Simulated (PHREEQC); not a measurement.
PHREEQC input (ion-association model, phreeqc.dat):

```
SOLUTION 1
  temp 2.5
  units mmol/kgw
  pH 7 charge
  C(4) 0.21
END
```

Output (species under 1e-12 mol/kgw left out):

```
Initial solution 1.

-----------------------------Solution composition------------------------------

	Elements           Molality       Moles

	C(4)              2.100e-04   2.100e-04

----------------------------Description of solution----------------------------

                                       pH  =   5.120      Charge balance
                                       pe  =   4.000
    Specific Conductance (µS/cm,   2°C)  = 1
                        Density (g/cm³)  =   0.99996
                               Volume (L)  =   1.00005
                        Activity of water  =   1.000
                 Ionic strength (mol/kgw)  =   7.609e-06
                       Mass of water (kg)  =   1.000e+00
                 Total alkalinity (eq/kg)  =  -7.026e-19
                       Total CO2 (mol/kg)  =   2.100e-04
                       Temperature (°C)  =   2.50
                  Electrical balance (eq)  =   7.026e-19
 Percent error, 100*(Cat-|An|)/(Cat+|An|)  =   0.00
                               Iterations  =   7
                                  Total H  = 1.110124e+02
                                  Total O  = 5.550664e+01

----------------------------Distribution of species----------------------------

                                               Log       Log       Log    mole V
   Species          Molality    Activity  Molality  Activity     Gamma  cm³/mol

   H+              7.609e-06   7.586e-06    -5.119    -5.120    -0.001      0.00
   OH-             1.944e-10   1.938e-10    -9.711    -9.713    -0.001     -5.84
   H2O             5.551e+01   1.000e+00     1.744    -0.000     0.000     18.02
C(4)          2.100e-04
   CO2             2.024e-04   2.024e-04    -3.694    -3.694     0.000     33.21
   HCO3-           7.609e-06   7.585e-06    -5.119    -5.120    -0.001     21.87
   (CO2)2          3.223e-10   3.224e-10    -9.492    -9.492     0.000     66.42
   CO3-2           2.599e-11   2.567e-11   -10.585   -10.591    -0.005     -9.50

------------------------------Saturation indices-------------------------------

  Phase               SI** log IAP   log K(275 K,   1 atm)

  CO2(g)           -2.54     -3.69   -1.15  CO2
  H2(g)           -18.26    -21.28   -3.02  H2
  H2O(g)           -2.13     -0.00    2.13  H2O
  O2(g)           -54.98    -57.66   -2.69  O2

**For a gas, SI = log10(fugacity). Fugacity = pressure * phi / 1 atm.
  For ideal gases, phi = 1.
```

Precipitation was switched off in this run. At this temperature some constants are extrapolated from 25 °C, and those without enthalpy data are left unchanged. Rows of some solids may be left out of the saturation table. The pe isn't typed and stays at its default of 4, so the indices of metals, sulfur and redox gases mean little. Solids whose constants lack an enthalpy keep their 25 °C log K in the table.
